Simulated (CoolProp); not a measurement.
The fluid at 235.77 K and 0.0205 MPa is compressed adiabatically to 0.0434 MPa with isentropic efficiency 0.9. The same conditions are run with several fluids, on thermodynamics alone (safety and materials aside).

Computed with CoolProp (reference Helmholtz-energy equation of state of each fluid (sulfur dioxide: Gao 2016; R407C: Lemmon 2003; R227EA: Lemmon 2016; CHF3 (R23): Penoncello 2003; fluorine: de Reuck 1990)). Blends and air are pseudo-pure fits.

```json
[
 {"fluid": "sulfur dioxide", "work (kJ/kg)": "27.5", "final temperature (K)": "281.9", "final density (kg/m³)": "1.20"},
 {"fluid": "R407C", "work (kJ/kg)": "19.7", "final temperature (K)": "263.0", "final density (kg/m³)": "1.73"},
 {"fluid": "R227EA", "work (kJ/kg)": "9.70", "final temperature (K)": "250.2", "final density (kg/m³)": "3.63"},
 {"fluid": "CHF3 (R23)", "work (kJ/kg)": "24.9", "final temperature (K)": "273.4", "final density (kg/m³)": "1.34"},
 {"fluid": "fluorine", "work (kJ/kg)": "47.7", "final temperature (K)": "294.8", "final density (kg/m³)": "0.673"}
]
```
